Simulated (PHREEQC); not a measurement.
PHREEQC input (Pitzer model, pitzer.dat):

```
SOLUTION 1
  temp 25
  units mol/kgw
  pH 7 charge
  C(4) 0.62
  K 1.24
  Cl 4.9
  Na 4.9
END
```

Output (species under 1e-12 mol/kgw left out):

```
Initial solution 1.

-----------------------------Solution composition------------------------------

	Elements           Molality       Moles

	C(4)              6.200e-01   6.200e-01
	Cl                4.900e+00   4.900e+00
	K                 1.240e+00   1.240e+00
	Na                4.900e+00   4.900e+00

----------------------------Description of solution----------------------------

                                       pH  =  11.383      Charge balance
                                       pe  =   4.000
    Specific Conductance (µS/cm,  25°C)  = 223657
                        Density (g/cm³)  =   1.21373
                               Volume (L)  =   1.13050
                        Activity of water  =   0.785
                 Ionic strength (mol/kgw)  =   6.756e+00
                       Mass of water (kg)  =   1.000e+00
                 Total alkalinity (eq/kg)  =   1.240e+00
                       Total CO2 (mol/kg)  =   6.200e-01
                       Temperature (°C)  =  25.00
                  Electrical balance (eq)  =  -9.613e-12
 Percent error, 100*(Cat-|An|)/(Cat+|An|)  =  -0.00
                               Iterations  =  18
                         Gamma iterations  =   5
                      Osmotic coefficient  =   1.14921
                         Density of water  =   0.99704
                                  Total H  = 1.110196e+02
                                  Total O  = 5.736981e+01

----------------------------Distribution of species----------------------------

                                                    MacInnes  MacInnes
                                MacInnes       Log       Log       Log    mole V
   Species          Molality    Activity  Molality  Activity     Gamma  cm³/mol

   OH-             3.593e-03   1.922e-03    -2.445    -2.716    -0.272      5.68
   H+              1.307e-12   4.136e-12   -11.884   -11.383     0.500      0.00
   H2O             5.551e+01   7.855e-01     1.744    -0.105     0.000     18.07
C(4)          6.200e-01
   CO3-2           6.164e-01   1.087e-02    -0.210    -1.964    -1.754      9.75
   HCO3-           3.593e-03   9.815e-04    -2.445    -3.008    -0.564     38.34
   CO2             4.564e-09   1.134e-08    -8.341    -7.945     0.395     34.43
Cl            4.900e+00
   Cl-             4.900e+00   3.087e+00     0.690     0.490    -0.201     20.20
K             1.240e+00
   K+              1.240e+00   9.689e-01     0.093    -0.014    -0.107     12.46
Na            4.900e+00
   Na+             4.900e+00   5.579e+00     0.690     0.747     0.056      1.41

------------------------------Saturation indices-------------------------------

  Phase               SI** log IAP   log K(298 K,   1 atm)

  CO2(g)           -6.48     -7.95   -1.47  CO2
  H2O(g)           -1.61     -0.10    1.50  H2O
  Halite           -0.35      1.24    1.58  NaCl
  Kalicinite       -3.42    -13.36   -9.94  KHCO3
  Nahcolite        -1.86    -12.60  -10.74  NaHCO3
  Natron           -0.69     -1.52   -0.82  Na2CO3:10H2O
  Sylvite          -0.43      0.48    0.90  KCl
  Trona            -1.90    -13.28  -11.38  Na3H(CO3)2:2H2O

**For a gas, SI = log10(fugacity). Fugacity = pressure * phi / 1 atm.
  For ideal gases, phi = 1.
```

This is a speciation only: nothing precipitates in the calculation. Complexes and solids missing from the database can't appear. In brines, pH and single-ion activities rest on the MacInnes convention. Rows of some solids may be left out of the saturation table. The pe isn't typed and stays at its default of 4, so the indices of metals, sulfur and redox gases mean little.
